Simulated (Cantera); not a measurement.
A perfectly stirred reactor is fed with C2H6 : O2 : N2 = 1 : 4.02 : 17.3 (molar parts), equivalence ratio 0.87, at 570000 Pa; it is adiabatic with a 400 K inlet, and is followed from long to short residence time, starting on the burning branch (τ in s: 0.19, 0.052, 0.014, 0.0037, 0.00097, 0.00026, 6.9e-05, 1.8e-05, 4.8e-06).

Cantera simulation using GRI-Mech 3.0 (53 species, 325 reactions); the numbers are that mechanism's predictions, not measurements.

### Question
Predict: blow-out, bracketed by the residence times tried; x(C2H6) at τ = 0.190 s; x(O2) at τ = 0.190 s; x(OH) at τ = 0.190 s; x(CO2) at τ = 0.190 s; x(CO) at τ = 0.190 s; x(C2H6) at τ = 0.970 ms; x(O2) at τ = 0.970 ms; x(OH) at τ = 0.970 ms; x(CO2) at τ = 0.970 ms; x(CO) at τ = 0.970 ms.

### Answer
```
Property                                                                       Value
------------------------------------------------  ----------------------------------
blow-out, bracketed by the residence times tried  burning at 69.0 µs, out at 18.0 µs
x(C2H6) at τ = 0.190 s                                                       8.04e-8
x(O2) at τ = 0.190 s                                                          0.0225
x(OH) at τ = 0.190 s                                                         0.00137
x(CO2) at τ = 0.190 s                                                         0.0868
x(CO) at τ = 0.190 s                                                        0.000744
x(C2H6) at τ = 0.970 ms                                                      8.42e-6
x(O2) at τ = 0.970 ms                                                         0.0256
x(OH) at τ = 0.970 ms                                                        0.00321
x(CO2) at τ = 0.970 ms                                                        0.0811
x(CO) at τ = 0.970 ms                                                        0.00598
```
